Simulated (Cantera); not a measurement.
Al₂O₃ + MgCl₂ + O₂ + MgO (silicates and aluminates)

Input: 1 mol Al₂O₃, 0.18 mol MgCl₂, 0.22 mol O₂, a varied amount of MgO, held at 1950 K and 2.80 bar.

Cantera equilibrium calculation (NASA polynomials, part measured and part estimated; ideal gas, pure solids and liquids). Candidate condensed phases: Al, AlCl₃, Al₂O₃, Mg, MgAl₂O₄, MgCl₂, MgO; 22 gas species. Mutual solubility and eutectic melting of coexisting phases are not modelled. Condensed phases not in the tables: alloys, solid solutions and most ternary compounds. Equilibrium is a limit: real reactors are often held back by kinetics, nucleation or transport.

From 0.23 mol MgO to 0.76 mol MgO the condensed part is Al₂O₃(s) + MgAl₂O₄(s). At 0.87 mol MgO the condensed part is MgAl₂O₄(s). From 0.98 mol MgO to 1.3 mol MgO the condensed part is MgAl₂O₄(s) + MgO(s). The main Al-bearing gas is AlCl₃ throughout.

| n(MgO) (mol) | x O₂ | x MgCl₂ | x Cl₂ | x Cl | n Al₂O₃(s) | n MgAl₂O₄(s) | n MgO(s) |
|---|---|---|---|---|---|---|---|
| 0.23 | 0.415 | 0.110 | 0.275 | 0.190 | 0.629 | 0.370 | 0 |
| 0.34 | 0.415 | 0.110 | 0.275 | 0.190 | 0.519 | 0.480 | 0 |
| 0.44 | 0.415 | 0.110 | 0.275 | 0.190 | 0.419 | 0.580 | 0 |
| 0.55 | 0.415 | 0.110 | 0.275 | 0.190 | 0.309 | 0.690 | 0 |
| 0.66 | 0.415 | 0.110 | 0.275 | 0.190 | 0.199 | 0.800 | 0 |
| 0.76 | 0.415 | 0.110 | 0.275 | 0.190 | 0.0989 | 0.900 | 0 |
| 0.87 | 0.423 | 0.138 | 0.249 | 0.181 | 0 | 0.999 | 0 |
| 0.98 | 0.501 | 0.348 | 0.0601 | 0.0889 | 0 | 1.000 | 0.0220 |
| 1.1 | 0.501 | 0.348 | 0.0601 | 0.0889 | 0 | 1.000 | 0.142 |
| 1.2 | 0.501 | 0.348 | 0.0601 | 0.0889 | 0 | 1.000 | 0.242 |
| 1.3 | 0.501 | 0.348 | 0.0601 | 0.0889 | 0 | 1.000 | 0.342 |
x: gas mole fraction; n: condensed amount in mol.
